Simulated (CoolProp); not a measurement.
Computed with CoolProp (reference Helmholtz-energy equation of state, Akasaka 2012).

Q: For CF3OCH3 (HFE-143m), give the phase and the cp (kJ/(kg K)) at 420 K and 0.223 MPa; 420 K and 0.803 MPa; 420 K and 1.52 MPa.

A: 
- 420 K and 0.223 MPa: gas; cp 1.13
- 420 K and 0.803 MPa: gas; cp 1.16
- 420 K and 1.52 MPa: gas; cp 1.21
